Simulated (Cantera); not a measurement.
Source: NASA polynomial tables (part measured, part estimated), evaluated in Cantera. Values are per mole of reaction as written; species without (g) are pure solids or liquids, kept so even where they would boil at 1 bar.

Task: Between 475 and 675 K, where is each reaction favourable under standard conditions?
- 4 CO(g) + 3 K2SO4 ⇌ 3 K2CO3 + 2 SO3(g) + COS(g)

Result: 
- 4 CO(g) + 3 K2SO4 ⇌ 3 K2CO3 + 2 SO3(g) + COS(g): ΔG° is 426 kJ at 475 K and 449 kJ at 675 K; it stays positive (K < 1). ΔH° is 371 kJ and ΔS° -115 J/K at 675 K.
